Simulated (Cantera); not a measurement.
A closed system holds: 1 mol CH3OH, 0.37 mol NH3, 14 mol H2, held at 725 K and 750000 Pa.

Equilibrium computed with Cantera from the NASA thermochemical tables; the gas is ideal and each condensed phase is pure. Candidate condensed phases: C, C6H6, C7H8, C8H18, H2O; 136 gas species. Kinetics and transport are ignored.

Base state: H2 0.859, CH4 0.0638, H2O 0.0638, N2 0.00978, NH3 0.00404 (mole fractions); condensed: gas only.

Problem. What changes in the equilibrium state with this change: NH3 from 0.37 to 1.3 mol?

Solution. 
```csv
species,before,after
H2,0.859,0.845
CH4,0.0638,0.0572
H2O,0.0638,0.0572
N2,0.00978,0.0335
NH3,0.00404,0.00731
```

Problem. What changes in the equilibrium state with this change: temperature from 725 K to 2825 K?

Solution. 
| species | before | after |
|---|---|---|
| H2 | 0.859 | 0.903 |
| CO | 1.16e-7 | 0.0552 |
| H | <1e-9 | 0.0310 |
| CH4 | 0.0638 | 9.22e-6 |
| H2O | 0.0638 | 0.000283 |
| N2 | 0.00978 | 0.0101 |
| HCN | <1e-9 | 0.000220 |
| HNC | <1e-9 | 3.59e-5 |
